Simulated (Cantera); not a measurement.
Input: 1 mol acetone, 0.2 mol NH3, 9.1 mol H2, equilibrated at 2573.15 K and 5.70 mbar.

These are equilibrium values from Cantera (NASA tables, ideal gas, pure condensed phases), not measurements of a reactor. Candidate condensed phases: C, C6H6, C7H8, C8H18, H2O; 136 gas species. The feed counts by its element totals alone. The numbers say what is thermodynamically allowed, not how fast it happens.

Base state: H2 0.576, H 0.345, CO 0.0612, C2H2 (acetylene) 0.00840, HCN 0.00396, N2 0.00381, HNC 0.000504, C2H 0.000421 (mole fractions); condensed: C(graphite).

Question: What changes in the equilibrium state with this change: temperature from 2573.15 K to 2773 K?

Answer: 
```
species             before     after
----------------  --------  --------
H                    0.345     0.578
H2                   0.576     0.344
CO                  0.0612    0.0522
C2H2 (acetylene)   0.00840    0.0105
C5                 1.07e-6   3.44e-5
C2                 2.46e-5  0.000385
C3                0.000263   0.00396
C(graphite), mol      1.62      1.14
```

Question: What changes in the equilibrium state with this change: temperature from 2573.15 K to 1023.15 K?

Answer: 
```
species             before    after
----------------  --------  -------
H2                   0.576    0.918
CO                  0.0612   0.0740
N2                 0.00381  0.00741
H                    0.345  5.27e-8
C2H2 (acetylene)   0.00840  1.93e-9
HNC               0.000504  1.07e-9
C2H               0.000421    <1e-9
C(graphite), mol      1.62     2.00
```
